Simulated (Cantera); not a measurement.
Cantera with NASA thermochemical tables; ideal gases at 1 bar, condensed phases pure. Values are per mole of reaction as written; species without (g) are pure solids or liquids, kept so even where they would boil at 1 bar.

Between 475 and 725 K, where is each reaction favourable under standard conditions?
- NH₄Cl + BCl₃(g) ⇌ 2 H₂(g) + 4 Cl(g) + BN


- NH₄Cl + BCl₃(g) ⇌ 2 H₂(g) + 4 Cl(g) + BN: ΔG° is 689 kJ at 475 K and 552 kJ at 725 K; it stays positive (K < 1). ΔH° is 951 kJ and ΔS° 550 J/K at 725 K.
